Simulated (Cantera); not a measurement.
Input (Python, Cantera) and output of one run.

```python
import numpy as np
import cantera as ct

gas_names = """
    C CN C2 CCN CNC C2N2 C3 C4 C4N2 C5 N N2 Ti
""".split()
cond_names = """
    C(gr) Ti(a) Ti(b) Ti(L) TiC(s) TiC(L) TiN(s) TiN(L)
""".split()


# ... load() reads the species with a 1 bar reference pressure and builds the phases ...
atoms = {
    'TiN': {'Ti': 1, 'N': 1},
    'C': {'C': 1},
    'N2': {'N': 2},
}
top_T = {'C(gr)': 4500}  # K; cautious upper limits of use, not melting points


# ... equilibrate(T, P, feed) seeds the gas with the atoms and calls Mixture.equilibrate('TP', solver="vcs", rtol=1e-11, max_steps=5000) ...
results = []
feed = {'TiN': 1, 'C': 0.16, 'N2': 2.1}  # mol
for P in [1, 4.6, 22, 100, 460, 2200, 10000, 46000, 220000, 1000000]:
    for T in [2073, 2148, 2223, 2298, 2373, 2448, 2523, 2598, 2673, 2748, 2823, 2898, 2973]:
        mix = equilibrate(T, P, feed)
        results.append((T, P, feed, dict(zip(mix.species_names, mix.species_moles))))

for T, P, feed, n in results:
    print(f"{T:7g} {P:10.4g}  " + (" + ".join(c for c in cond_names if n.get(c, 0) > 1e-12) or "gas only"))
```

It prints:

```
   2073          1  TiC(s)
   2148          1  TiC(s)
   2223          1  TiC(s)
   2298          1  TiC(s)
   2373          1  TiC(s)
   2448          1  TiC(s)
   2523          1  gas only
   2598          1  gas only
   2673          1  gas only
   2748          1  gas only
   2823          1  gas only
   2898          1  gas only
   2973          1  gas only
   2073        4.6  TiC(s) + TiN(s)
   2148        4.6  TiC(s) + TiN(s)
   2223        4.6  TiC(s)
   2298        4.6  TiC(s)
   2373        4.6  TiC(s)
   2448        4.6  TiC(s)
   2523        4.6  TiC(s)
   2598        4.6  TiC(s)
   2673        4.6  gas only
   2748        4.6  gas only
   2823        4.6  gas only
   2898        4.6  gas only
   2973        4.6  gas only
   2073         22  TiC(s) + TiN(s)
   2148         22  TiC(s) + TiN(s)
   2223         22  TiC(s) + TiN(s)
   2298         22  TiC(s) + TiN(s)
   2373         22  TiC(s)
   2448         22  TiC(s)
   2523         22  TiC(s)
   2598         22  TiC(s)
   2673         22  TiC(s)
   2748         22  gas only
   2823         22  gas only
   2898         22  gas only
   2973         22  gas only
   2073        100  TiC(s) + TiN(s)
   2148        100  TiC(s) + TiN(s)
   2223        100  TiC(s) + TiN(s)
   2298        100  TiC(s) + TiN(s)
   2373        100  TiC(s) + TiN(s)
   2448        100  TiC(s)
   2523        100  TiC(s)
   2598        100  TiC(s)
   2673        100  TiC(s)
   2748        100  TiC(s)
   2823        100  TiC(s)
   2898        100  gas only
   2973        100  gas only
   2073        460  TiC(s) + TiN(s)
   2148        460  TiC(s) + TiN(s)
   2223        460  TiC(s) + TiN(s)
   2298        460  TiC(s) + TiN(s)
   2373        460  TiC(s) + TiN(s)
   2448        460  TiC(s) + TiN(s)
   2523        460  TiC(s) + TiN(s)
   2598        460  TiC(s) + TiN(s)
   2673        460  TiC(s)
   2748        460  TiC(s)
   2823        460  TiC(s)
   2898        460  TiC(s)
   2973        460  TiC(s)
   2073       2200  TiC(s) + TiN(s)
   2148       2200  TiC(s) + TiN(s)
   2223       2200  TiC(s) + TiN(s)
   2298       2200  TiC(s) + TiN(s)
   2373       2200  TiC(s) + TiN(s)
   2448       2200  TiC(s) + TiN(s)
   2523       2200  TiC(s) + TiN(s)
   2598       2200  TiC(s) + TiN(s)
   2673       2200  TiC(s) + TiN(s)
   2748       2200  TiC(s) + TiN(s)
   2823       2200  TiC(s)
   2898       2200  TiC(s)
   2973       2200  TiC(s)
   2073      1e+04  TiC(s) + TiN(s)
   2148      1e+04  TiC(s) + TiN(s)
   2223      1e+04  TiC(s) + TiN(s)
   2298      1e+04  TiC(s) + TiN(s)
   2373      1e+04  TiC(s) + TiN(s)
   2448      1e+04  TiC(s) + TiN(s)
   2523      1e+04  TiC(s) + TiN(s)
   2598      1e+04  TiC(s) + TiN(s)
   2673      1e+04  TiC(s) + TiN(s)
   2748      1e+04  TiC(s) + TiN(s)
   2823      1e+04  TiC(s) + TiN(s)
   2898      1e+04  TiC(s) + TiN(s)
   2973      1e+04  TiC(s) + TiN(s)
   2073    4.6e+04  TiC(s) + TiN(s)
   2148    4.6e+04  TiC(s) + TiN(s)
   2223    4.6e+04  TiC(s) + TiN(s)
   2298    4.6e+04  TiC(s) + TiN(s)
   2373    4.6e+04  TiC(s) + TiN(s)
   2448    4.6e+04  TiC(s) + TiN(s)
   2523    4.6e+04  TiC(s) + TiN(s)
   2598    4.6e+04  TiC(s) + TiN(s)
   2673    4.6e+04  TiC(s) + TiN(s)
   2748    4.6e+04  TiC(s) + TiN(s)
   2823    4.6e+04  TiC(s) + TiN(s)
   2898    4.6e+04  TiC(s) + TiN(s)
   2973    4.6e+04  TiC(s) + TiN(s)
   2073    2.2e+05  TiC(s) + TiN(s)
   2148    2.2e+05  TiC(s) + TiN(s)
   2223    2.2e+05  TiC(s) + TiN(s)
   2298    2.2e+05  TiC(s) + TiN(s)
   2373    2.2e+05  TiC(s) + TiN(s)
   2448    2.2e+05  TiC(s) + TiN(s)
   2523    2.2e+05  TiC(s) + TiN(s)
   2598    2.2e+05  TiC(s) + TiN(s)
   2673    2.2e+05  TiC(s) + TiN(s)
   2748    2.2e+05  TiC(s) + TiN(s)
   2823    2.2e+05  TiC(s) + TiN(s)
   2898    2.2e+05  TiC(s) + TiN(s)
   2973    2.2e+05  TiC(s) + TiN(s)
   2073      1e+06  C(gr) + TiN(s)
   2148      1e+06  C(gr) + TiN(s)
   2223      1e+06  TiC(s) + TiN(s)
   2298      1e+06  TiC(s) + TiN(s)
   2373      1e+06  TiC(s) + TiN(s)
   2448      1e+06  TiC(s) + TiN(s)
   2523      1e+06  TiC(s) + TiN(s)
   2598      1e+06  TiC(s) + TiN(s)
   2673      1e+06  TiC(s) + TiN(s)
   2748      1e+06  TiC(s) + TiN(s)
   2823      1e+06  TiC(s) + TiN(s)
   2898      1e+06  TiC(s) + TiN(s)
   2973      1e+06  TiC(s) + TiN(s)
```

Method: chemical equilibrium by Gibbs-energy minimisation in Cantera with the NASA 1993 tables (ideal gas, pure condensed phases). Mutual solubility and eutectic melting of coexisting phases are not modelled. TiN, TiC: taken at fixed stoichiometry. Condensed phases not in the tables: solid solutions among these carbides, nitrides and lower oxides.
